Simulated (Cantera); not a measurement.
Standard-state values (1 bar) from the NASA 1993 polynomials, evaluated with Cantera. Values are per mole of reaction as written; species without (g) are pure solids or liquids, kept so even where they would boil at 1 bar. NbO: taken at fixed stoichiometry.

2 O(g) + Nb = NbO2

```
T (K)  ΔH° (kJ)  ΔS° (J/K)  ΔG° (kJ)  log10 K
-----  --------  ---------  --------  -------
773     -1293.2     -305.2   -1057.3    71.44
873           ?          ?         ?        ?
973     -1290.5     -302.1    -996.5    53.50
1073          ?          ?         ?        ?
1173    -1283.0     -295.2    -936.7    41.71
1273          ?          ?         ?        ?
1373          ?          ?         ?        ?
1473    -1279.1     -292.2    -848.7    30.09
1573    -1278.0     -291.5    -819.5    27.21
```

Task: Some entries are withheld; supply them.

Result: 
- 873, ΔH° (kJ): -1292.0
- 873, ΔS° (J/K): -303.8
- 873, ΔG° (kJ): -1026.8
- 873, log10 K: 61.44
- 1073, ΔH° (kJ): -1288.7
- 1073, ΔS° (J/K): -300.3
- 1073, ΔG° (kJ): -966.4
- 1073, log10 K: 47.04
- 1273, ΔH° (kJ): -1281.5
- 1273, ΔS° (J/K): -294.0
- 1273, ΔG° (kJ): -907.3
- 1273, log10 K: 37.23
- 1373, ΔH° (kJ): -1280.3
- 1373, ΔS° (J/K): -293.0
- 1373, ΔG° (kJ): -877.9
- 1373, log10 K: 33.40
